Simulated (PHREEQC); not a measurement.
A solution holds 0.0035 mol/kgw CsI, 0.0041 mol/kgw HCl, 0.047 mol/kgw ZnBr2 and 0.056 mol/kgw Cs2SO4, at 20 °C. Closed to the air; pH follows from the charge balance.

Computed with PHREEQC (ion-association model, wateq4f.dat).

The pH comes out as 2.75, the ionic strength is 0.234 mol/kgw and the total alkalinity is -4.10 meq/kg.

| species | molality | activity | log γ |
|---|---|---|---|
| Cs+ | 0.116 | 0.0857 | -0.129 |
| Br- | 0.0938 | 0.0696 | -0.129 |
| SO4-2 | 0.0307 | 0.00854 | -0.555 |
| Zn+2 | 0.0272 | 0.00856 | -0.502 |
| ZnSO4 | 0.0156 | 0.0165 | 0.023 |
| Cl- | 0.00403 | 0.00282 | -0.154 |
| Zn(SO4)2-2 | 0.00392 | 0.00119 | -0.518 |
| I- | 0.00350 | 0.00260 | -0.129 |
| H+ | 0.00225 | 0.00178 | -0.101 |
| HSO4- | 0.00185 | 0.00133 | -0.143 |
| ZnBr+ | 0.000211 | 0.000157 | -0.129 |
| ZnCl+ | 7.34e-5 | 5.20e-5 | -0.150 |
| ZnBr2 | 4.12e-6 | 4.34e-6 | 0.023 |
| ZnCl2 | 1.43e-7 | 1.51e-7 | 0.023 |
| ZnI+ | 3.69e-8 | 2.74e-8 | -0.129 |

Precipitation was switched off in this run. Species that the database lacks are ignored.
